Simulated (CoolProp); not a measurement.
A single-stage vapour-compression cycle with the fluid: evaporating at 267.15 K (dew point), condensing at 297.15 K (bubble point), superheat 2 K, subcooling 0 K, compressor efficiency 0.8, no pressure losses. The same conditions are run with several fluids, on thermodynamics alone (safety and materials aside).

Model: reference Helmholtz-energy equation of state of each fluid (ethane: Bücker 2006; dimethyl ether: Wu 2011; cis-2-butene: Lemmon 2005; chloromethane (R40): Thol 2014; R245fa: Akasaka 2015; R1123: Akasaka 2020), in CoolProp.

```csv
fluid,cooling COP,pressure ratio,discharge temperature (K),refrigerating effect (kJ/kg),volumetric capacity (kJ/m³)
ethane,4.37,1.99,315.7,…,…
dimethyl ether,6.36,2.67,316.0,375,…
cis-2-butene,6.45,3.01,311.8,361,642
chloromethane (R40),6.36,2.69,342.2,363,1810
R245fa,6.35,3.56,303.8,171,421
R1123,5.59,2.28,…,…,…
```

Problem. What belongs in the gaps?

Solution. 
- ethane, refrigerating effect (kJ/kg): 209
- ethane, volumetric capacity (kJ/m³): 7930
- dimethyl ether, volumetric capacity (kJ/m³): 1760
- R1123, discharge temperature (K): 311.4
- R1123, refrigerating effect (kJ/kg): 134
- R1123, volumetric capacity (kJ/m³): 5310
